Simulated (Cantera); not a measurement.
Input (Python, Cantera) and output of one run.

```python
import numpy as np
import cantera as ct

gas_names = """
    C CF CF2 CF3 CF4 CH CHF3 CH2 CH2F2 CH3 CH3F CH4 C2 C2F2 C2F4 C2H C2HF C2H2,acetylene C2H2,vinylidene
    C2H3,vinyl C2H4 C2H5 C2H6 C3 C3H3,propargyl C3H4,allene C3H4,propyne C3H4,cyclo- C3H5,allyl
    C3H6,propylene C3H6,cyclo- C3H7,n-propyl C3H7,i-propyl C3H8 C4 C4H2 C4H4,1,3-cyclo- C4H6,butadiene
    C4H6,2-butyne C4H6,cyclo- C4H8,1-butene C4H8,cis2-buten C4H8,tr2-butene C4H8,isobutene C4H8,cyclo-
    C4H9,n-butyl C4H9,i-butyl C4H9,s-butyl C4H9,t-butyl C4H10,isobutane C4H10,n-butane C5 C5H6,1,3cyclo-
    C5H8,cyclo- C5H10,1-pentene C5H10,cyclo- C5H11,pentyl C5H11,t-pentyl C5H12,n-pentane C5H12,i-pentane
    CH3C(CH3)2CH3 C6H2 C6H5,phenyl C6H6 C6H10,cyclo- C6H12,1-hexene C6H12,cyclo- C6H13,n-hexyl
    C7H7,benzyl C7H8 C7H14,1-heptene C7H15,n-heptyl C7H16,n-heptane C8H8,styrene C8H10,ethylbenz
    C8H16,1-octene C8H17,n-octyl C8H18,isooctane C8H18,n-octane C9H19,n-nonyl C10H8,naphthale
    C10H21,n-decyl C12H9,o-bipheny C12H10,bipheny F F2 H HF H2 H2F2 H3F3 H4F4 H5F5 H6F6 H7F7
""".split()
cond_names = """
    C(gr) C6H6(L) C7H8(L) C8H18(L),n-octa
""".split()


def load(file, names, dense=False):
    # The tables refer to 1 bar. Condensed volumes are neglected.
    table = {s.name: s for s in ct.Species.list_from_file(file)}
    out = []
    for n in names:
        d = dict(table[n].input_data)
        d["thermo"] = dict(d["thermo"], **{"reference-pressure": 1e5})
        if dense:
            d["equation-of-state"] = {"model": "constant-volume", "density": "1e6 g/cm^3"}
        out.append(ct.Species.from_dict(d))
    return out


gas = ct.Solution(thermo="ideal-gas", species=load("nasa_gas.yaml", gas_names))
cond = {s.name: ct.Solution(thermo="fixed-stoichiometry", species=[s], name=s.name)
        for s in load("nasa_condensed.yaml", cond_names, dense=True)}
atoms = {
    'CH2F2': {'C': 1, 'H': 2, 'F': 2},
    'H2': {'H': 2},
}
top_T = {'C(gr)': 4500}  # K; cautious upper limits of use, not melting points


def equilibrate(T, P, feed):
    n = {}
    for name, mol in feed.items():
        for a, k in atoms[name].items():
            n[a] = n.get(a, 0.0) + k * mol
    gas.TPX = T, P, n
    mass = sum(n.values()) * gas.mean_molecular_weight
    gas.equilibrate("TP")
    valid = [c for c in cond.values() if c.min_temp <= T <= top_T.get(c.name, c.max_temp)]
    mix = ct.Mixture([(gas, mass / gas.mean_molecular_weight)] + [(c, 0.0) for c in valid])
    mix.T, mix.P = T, P
    mix.equilibrate("TP", solver="vcs", rtol=1e-11, max_steps=5000)
    return mix


results = []
feed = {'CH2F2': 1, 'H2': 8.1}  # mol
P = 250  # Pa
for T in [1723, 1773, 1823, 1873, 1923, 1973, 2023, 2073, 2123, 2173, 2223, 2273, 2323]:
    mix = equilibrate(T, P, feed)
    results.append((T, P, feed, dict(zip(mix.species_names, mix.species_moles))))

top = {s: max(r[3][s] / sum(r[3][g] for g in gas_names) for r in results) for s in gas_names}
cols = sorted((s for s in top if top[s] > 1e-05), key=lambda s: -top[s])[:7]
seen = [c for c in cond_names if any(r[3].get(c, 0) > 1e-12 for r in results)]
print("log10 of partial pressures in bar; condensed amounts in mol")
print(f"{'T/K':>10s}" + "".join(f"{s[:9]:>10s}" for s in cols + seen))
for T, P, feed, n in results:
    ng = sum(n[g] for g in gas_names)
    print(f"{T:10.4g}" + "".join(f"{np.log10(max(n[s] / ng * P / 1e5, 1e-99)):10.3f}" for s in cols)
          + "".join(f"{n.get(c, 0):10.4g}" for c in seen))
```

Output:

```
log10 of partial pressures in bar; condensed amounts in mol
       T/K        H2        HF         H C2H2,acet         F       C2H        C3     C(gr)
      1723    -2.700    -3.306    -5.089    -6.743    -9.648   -11.338   -14.010    0.9985
      1773    -2.700    -3.306    -4.896    -6.554    -9.340   -10.858   -13.305    0.9977
      1823    -2.702    -3.307    -4.714    -6.377    -9.048   -10.405   -12.640    0.9966
      1873    -2.704    -3.308    -4.542    -6.209    -8.771    -9.976   -12.011     0.995
      1923    -2.706    -3.309    -4.379    -6.052    -8.509    -9.571   -11.415    0.9928
      1973    -2.710    -3.311    -4.225    -5.903    -8.260    -9.186   -10.850    0.9898
      2023    -2.715    -3.313    -4.079    -5.764    -8.023    -8.822   -10.314    0.9858
      2073    -2.721    -3.315    -3.941    -5.633    -7.797    -8.476    -9.804    0.9807
      2123    -2.730    -3.319    -3.810    -5.511    -7.581    -8.148    -9.320    0.9742
      2173    -2.741    -3.324    -3.687    -5.397    -7.375    -7.837    -8.857     0.966
      2223    -2.755    -3.329    -3.571    -5.292    -7.177    -7.541    -8.417     0.956
      2273    -2.773    -3.337    -3.462    -5.196    -6.988    -7.261    -7.996    0.9439
      2323    -2.795    -3.345    -3.360    -5.110    -6.806    -6.995    -7.594    0.9296
```

Equilibrium computed with Cantera from the NASA thermochemical tables; the gas is ideal and each condensed phase is pure.
